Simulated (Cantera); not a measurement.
An adiabatic, constant-pressure homogeneous reactor starts with C₂H₄ : O₂ : N₂ = 1 : 6.98 : 30 (molar parts), equivalence ratio 0.43, at 1550 K and 0.530 bar.

Cantera simulation using GRI-Mech 3.0 (53 species, 325 reactions); the numbers are that mechanism's predictions, not measurements. GRI-Mech 3.0 was tuned for natural gas; its chemistry of ethylene as a main component is partial and can be far from experiment.

x: mole fraction; the columns are a selection and need not sum to one.

| t (s) | T (K) | x C₂H₄ | x O₂ | x HCN | x C₂H | x H₂O | x H₂ |
|---|---|---|---|---|---|---|---|
| 5.00e-6 | 1550 | 0.0263 | 0.184 | <1e-12 | <1e-12 | 2.97e-9 | 2.15e-6 |
| 1.62e-5 | 1550 | 0.0263 | 0.184 | <1e-12 | <1e-12 | 1.35e-7 | 7.08e-6 |
| 5.27e-5 | 1557 | 0.0242 | 0.181 | 1.65e-10 | 2.70e-8 | 0.000774 | 0.000541 |
| 0.000171 | 2044 | <1e-12 | 0.102 | <1e-12 | <1e-12 | 0.0381 | 0.00329 |
| 0.000555 | 2185 | <1e-12 | 0.102 | <1e-12 | <1e-12 | ___ | ___ |
| 0.00180 | 2324 | <1e-12 | 0.103 | <1e-12 | <1e-12 | 0.0463 | ___ |
| 0.00585 | 2374 | <1e-12 | 0.103 | <1e-12 | <1e-12 | 0.0481 | 0.000666 |
| 0.0190 | 2372 | <1e-12 | 0.102 | <1e-12 | <1e-12 | 0.0482 | 0.000648 |
| 0.0616 | 2364 | <1e-12 | 0.0993 | <1e-12 | <1e-12 | 0.0484 | 0.000630 |
| 0.200 | 2358 | <1e-12 | 0.0976 | 1.10e-12 | <1e-12 | 0.0485 | 0.000616 |

### Question
Complete the blanks.

### Answer

- 0.000555, x H₂O: 0.0418
- 0.000555, x H₂: 0.00236
- 0.00180, x H₂: 0.00113
